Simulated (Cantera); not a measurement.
A Cantera script and what it prints.

```python
import numpy as np
import cantera as ct

gas_names = [...]  # 87 gases of nasa_gas.yaml made of C, H, Si
cond_names = """
    C(gr) C6H6(L) C7H8(L) C8H18(L),n-octa Si(cr) Si(L) SiC(b)
""".split()


# ... load() reads the species with a 1 bar reference pressure and builds the phases ...
atoms = {
    'Si(CH3)4': {'Si': 1, 'C': 4, 'H': 12},
    'CH4': {'C': 1, 'H': 4},
    'H2': {'H': 2},
}
top_T = {'C(gr)': 4500, 'SiC(b)': 3050}  # K; cautious upper limits of use, not melting points


# ... equilibrate(T, P, feed) seeds the gas with the atoms and calls Mixture.equilibrate('TP', solver="vcs", rtol=1e-11, max_steps=5000) ...
results = []
feed = {'Si(CH3)4': 1, 'CH4': 0.36, 'H2': 300}  # mol
for P in [100, 320, 1000, 3200, 10000, 32000, 100000]:
    for T in [1098, 1248, 1398, 1548, 1698, 1848, 1998, 2148, 2298, 2448]:
        mix = equilibrate(T, P, feed)
        results.append((T, P, feed, dict(zip(mix.species_names, mix.species_moles))))

for T, P, feed, n in results:
    print(f"{T:7g} {P:10.4g}  " + (" + ".join(c for c in cond_names if n.get(c, 0) > 1e-12) or "gas only"))
```

Output:

```
   1098        100  C(gr) + SiC(b)
   1248        100  C(gr) + SiC(b)
   1398        100  C(gr) + SiC(b)
   1548        100  C(gr) + SiC(b)
   1698        100  C(gr) + SiC(b)
   1848        100  C(gr) + SiC(b)
   1998        100  C(gr) + SiC(b)
   2148        100  C(gr)
   2298        100  C(gr)
   2448        100  gas only
   1098        320  C(gr) + SiC(b)
   1248        320  C(gr) + SiC(b)
   1398        320  C(gr) + SiC(b)
   1548        320  C(gr) + SiC(b)
   1698        320  C(gr) + SiC(b)
   1848        320  C(gr) + SiC(b)
   1998        320  C(gr) + SiC(b)
   2148        320  C(gr)
   2298        320  C(gr)
   2448        320  gas only
   1098       1000  C(gr) + SiC(b)
   1248       1000  C(gr) + SiC(b)
   1398       1000  C(gr) + SiC(b)
   1548       1000  C(gr) + SiC(b)
   1698       1000  C(gr) + SiC(b)
   1848       1000  C(gr) + SiC(b)
   1998       1000  C(gr) + SiC(b)
   2148       1000  C(gr) + SiC(b)
   2298       1000  C(gr)
   2448       1000  gas only
   1098       3200  C(gr) + SiC(b)
   1248       3200  C(gr) + SiC(b)
   1398       3200  C(gr) + SiC(b)
   1548       3200  C(gr) + SiC(b)
   1698       3200  C(gr) + SiC(b)
   1848       3200  C(gr) + SiC(b)
   1998       3200  C(gr) + SiC(b)
   2148       3200  C(gr) + SiC(b)
   2298       3200  C(gr)
   2448       3200  gas only
   1098      1e+04  C(gr) + SiC(b)
   1248      1e+04  C(gr) + SiC(b)
   1398      1e+04  C(gr) + SiC(b)
   1548      1e+04  C(gr) + SiC(b)
   1698      1e+04  C(gr) + SiC(b)
   1848      1e+04  C(gr) + SiC(b)
   1998      1e+04  C(gr) + SiC(b)
   2148      1e+04  C(gr) + SiC(b)
   2298      1e+04  C(gr) + SiC(b)
   2448      1e+04  gas only
   1098    3.2e+04  SiC(b)
   1248    3.2e+04  C(gr) + SiC(b)
   1398    3.2e+04  C(gr) + SiC(b)
   1548    3.2e+04  C(gr) + SiC(b)
   1698    3.2e+04  C(gr) + SiC(b)
   1848    3.2e+04  C(gr) + SiC(b)
   1998    3.2e+04  C(gr) + SiC(b)
   2148    3.2e+04  C(gr) + SiC(b)
   2298    3.2e+04  C(gr) + SiC(b)
   2448    3.2e+04  gas only
   1098      1e+05  SiC(b)
   1248      1e+05  C(gr) + SiC(b)
   1398      1e+05  C(gr) + SiC(b)
   1548      1e+05  C(gr) + SiC(b)
   1698      1e+05  C(gr) + SiC(b)
   1848      1e+05  C(gr) + SiC(b)
   1998      1e+05  C(gr) + SiC(b)
   2148      1e+05  C(gr) + SiC(b)
   2298      1e+05  C(gr) + SiC(b)
   2448      1e+05  SiC(b)
```

These are equilibrium values from Cantera (NASA tables, ideal gas, pure condensed phases), not measurements of a reactor.
